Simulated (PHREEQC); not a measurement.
PHREEQC input (ion-association model, wateq4f.dat):

```
SOLUTION 1
  temp 25
  units mol/kgw
  pH 7 charge
  S(6) 0.26
  Cu(2) 0.26
  Cl 0.67593
  Na 0.00093
END
```

Output (species under 1e-10 mol/kgw left out):

```
Initial solution 1.

-----------------------------Solution composition------------------------------

	Elements           Molality       Moles

	Cl                6.759e-01   6.759e-01
	Cu(2)             2.600e-01   2.600e-01
	Na                9.300e-04   9.300e-04
	S(6)              2.600e-01   2.600e-01

----------------------------Description of solution----------------------------

                                       pH  =   0.464      Charge balance
                                       pe  =   4.000
                        Activity of water  =   0.973
                 Ionic strength (mol/kgw)  =   1.073e+00
                       Mass of water (kg)  =   1.000e+00
                 Total alkalinity (eq/kg)  =  -6.750e-01
                       Temperature (°C)  =  25.00
                  Electrical balance (eq)  =  -1.939e-13
 Percent error, 100*(Cat-|An|)/(Cat+|An|)  =  -0.00
                               Iterations  =  10
                                  Total H  = 1.116874e+02
                                  Total O  = 5.654622e+01

----------------------------Distribution of species----------------------------

                                               Log       Log       Log    mole V
   Species          Molality    Activity  Molality  Activity     Gamma  cm³/mol

   H+              4.633e-01   3.434e-01    -0.334    -0.464    -0.130      0.00
   H2O             5.551e+01   9.733e-01     1.744    -0.012     0.000     18.07
Cl            6.759e-01
   Cl-             6.078e-01   3.620e-01    -0.216    -0.441    -0.225     (0)
   CuCl+           5.764e-02   3.443e-02    -1.239    -1.463    -0.224     (0)
   CuCl2           5.229e-03   6.694e-03    -2.282    -2.174     0.107     (0)
   CuCl3-          1.439e-05   8.598e-06    -4.842    -5.066    -0.224     (0)
   CuCl4-2         9.450e-08   1.560e-08    -7.025    -7.807    -0.782     (0)
Cu(2)         2.600e-01
   Cu+2            1.750e-01   3.534e-02    -0.757    -1.452    -0.695     (0)
   CuCl+           5.764e-02   3.443e-02    -1.239    -1.463    -0.224     (0)
   CuSO4           2.209e-02   2.829e-02    -1.656    -1.548     0.107     (0)
   CuCl2           5.229e-03   6.694e-03    -2.282    -2.174     0.107     (0)
   CuCl3-          1.439e-05   8.598e-06    -4.842    -5.066    -0.224     (0)
   CuCl4-2         9.450e-08   1.560e-08    -7.025    -7.807    -0.782     (0)
   CuOH+           1.677e-09   1.002e-09    -8.776    -8.999    -0.224     (0)
Na            9.300e-04
   Na+             9.103e-04   6.545e-04    -3.041    -3.184    -0.143     (0)
   NaSO4-          1.974e-05   1.286e-05    -4.705    -4.891    -0.186     (0)
S(6)          2.600e-01
   HSO4-           2.117e-01   1.309e-01    -0.674    -0.883    -0.209     (0)
   SO4-2           2.622e-02   3.920e-03    -1.581    -2.407    -0.825     (0)
   CuSO4           2.209e-02   2.829e-02    -1.656    -1.548     0.107     (0)
   NaSO4-          1.974e-05   1.286e-05    -4.705    -4.891    -0.186     (0)

------------------------------Saturation indices-------------------------------

  Phase               SI** log IAP   log K(298 K,   1 atm)

  Antlerite       -13.24     -4.95    8.29  Cu3(OH)4SO4
  Atacamite        -9.33     -1.99    7.34  Cu2(OH)3Cl
  Brochantite     -20.84     -5.50   15.34  Cu4(OH)6SO4
  Chalcanthite     -1.28     -3.92   -2.64  CuSO4:5H2O
  Cu(OH)2          -9.19     -0.55    8.64  Cu(OH)2
  CuOCuSO4        -15.92     -4.39   11.53  CuO:CuSO4
  CuSO4            -6.87     -3.86    3.01  CuSO4
  H2(g)            -8.93    -12.08   -3.15  H2
  H2O(g)           -1.52     -0.01    1.51  H2O
  Halite           -5.21     -3.63    1.58  NaCl
  Langite         -22.30     -5.51   16.79  Cu4(OH)6SO4:H2O
  Melanothallite   -6.06     -2.33    3.73  CuCl2
  Mirabilite       -7.78     -8.89   -1.11  Na2SO4:10H2O
  O2(g)           -65.35    -68.25   -2.89  O2
  Tenorite         -8.16     -0.54    7.62  CuO
  Thenardite       -8.60     -8.77   -0.18  Na2SO4

**For a gas, SI = log10(fugacity). Fugacity = pressure * phi / 1 atm.
  For ideal gases, phi = 1.
```

This is a speciation only: nothing precipitates in the calculation. The ionic strength is past about 0.7 mol/kgw, beyond the range of this activity model, so the values are rough. Species that the database lacks are ignored. Rows of some solids may be left out of the saturation table. The pe isn't typed and stays at its default of 4, so the indices of metals, sulfur and redox gases mean little.
